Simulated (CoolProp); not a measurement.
The fluid at 333.9 K and 2.71 MPa (liquid) is heated at constant pressure to 522.3 K. The same conditions are run with several fluids, on thermodynamics alone (safety and materials aside).

Values from CoolProp's reference Helmholtz-energy equation of state of each fluid (n-dodecane: Lemmon 2004; propylene glycol: Eisenbach 2021; decamethyltetrasiloxane (MD2M): Thol 2017).

```tsv
fluid	heat (kJ/kg)	final density (kg/m³)
n-dodecane	509	571
propylene glycol	602	828
decamethyltetrasiloxane (MD2M)	379	615
```
